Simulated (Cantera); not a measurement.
## SiO2 + HF (oxide etching and cleaning by halides)

Feed: 1 mol SiO2, a varied amount of HF, at 23.0 mbar.

Method: chemical equilibrium by Gibbs-energy minimisation in Cantera with the NASA 1993 tables (ideal gas, pure condensed phases). Candidate condensed phases: H2O, Si, SiO2; 38 gas species. The tables' values for SiF2, SiF3 are old estimates. The tables hold silica as quartz up to 1696 K and as liquid above; real silica turns to tridymite and cristobalite and melts near 1996 K. Equilibrium is a limit: real reactors are often held back by kinetics, nucleation or transport.

Stable condensed phases:

```
T in K \ n(HF) in mol
         2.2 2.5 2.9 3.3 3.7 4.2 4.8 5.4 6.2   7 7.9   9  10
   1800    A   A   A   A   A   A   A   A   A   A   A   A   A
   1700    A   A   A   A   A   A   A   A   A   A   A   A   A
   1600    A   A   A   A   A   A   A   A   A   A   A   A   A
   1500    A   A   A   A   A   A   A   A   A   A   A   A   A
   1400    A   A   A   A   A   A   A   A   A   A   A   A   A
   1300    A   A   A   A   A   A   A   A   A   A   A   A   A
   1200    A   A   A   A   A   A   A   A   A   A   A   A   A
   1100    A   A   A   A   A   A   A   A   A   A   A   A   B
   1000    A   A   A   A   A   A   A   A   A   A   A   B   B
    900    A   A   A   A   A   A   A   A   A   B   B   B   B
    800    A   A   A   A   A   A   A   A   B   B   B   B   B
    700    A   A   A   A   A   A   A   B   B   B   B   B   B
    600    A   A   A   A   A   A   B   B   B   B   B   B   B
```

A: SiO2; B: gas only.
